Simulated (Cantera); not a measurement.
Reactions in the system Cl-Fe-H-N

Cantera with NASA thermochemical tables; ideal gases at 1 bar, condensed phases pure. Values are per mole of reaction as written; species without (g) are pure solids or liquids, kept so even where they would boil at 1 bar.

6 NH₃(g) + Fe₂Cl₆(g) + 6 H(g) = 2 Fe + 6 NH₄Cl

```tsv
T (K)	ΔH° (kJ)	ΔS° (J/K)	ΔG° (kJ)	log10 K
300	-2265.2	-1757.0	-1738.1	302.62
375	-2258.5	-1737.3	-1607.0	223.84
475	-2221.7	-1654.2	-1435.9	157.90
575	-2215.7	-1643.0	-1271.0	115.45
675	-2204.7	-1625.4	-1107.5	85.70
775	-2188.3	-1603.0	-946.0	63.76
```

N₂(g) + 2 Fe + 6 NH₄Cl = 2 FeCl₃(g) + 8 NH₃(g)

```tsv
T (K)	ΔH° (kJ)	ΔS° (J/K)	ΔG° (kJ)	log10 K
300	1013.3	1413.5	589.2	-102.59
375	999.2	1371.8	484.8	-67.52
475	953.0	1266.6	351.4	-38.64
575	938.4	1238.9	226.1	-20.54
675	919.5	1208.6	103.7	-8.02
775	895.7	1175.9	-15.6	1.05
```
